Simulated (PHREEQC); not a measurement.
A solution holds 1.1 mmol/kgw Na2CO3 and 1.7 mmol/kgw MgSO4, at 20 °C and 50 atm. Closed to the air; pH follows from the charge balance.

Computed with PHREEQC (Pitzer model, pitzer.dat).

The ionic strength comes out as 0.00870 mol/kgw. What activity coefficients do Mg+2, Na+, OH-, SO4-2, MgOH+ get?

Mg+2 0.64, Na+ 0.91, OH- 0.90, SO4-2 0.65, MgOH+ 0.90. Single-ion values are on the MacInnes scale.

Precipitation was switched off in this run. Examples of supersaturated solids here: Brucite, Magnesite (slow to form). Others may be too. Under pressure, the constants of complexes without a molar volume in the database are unreliable.
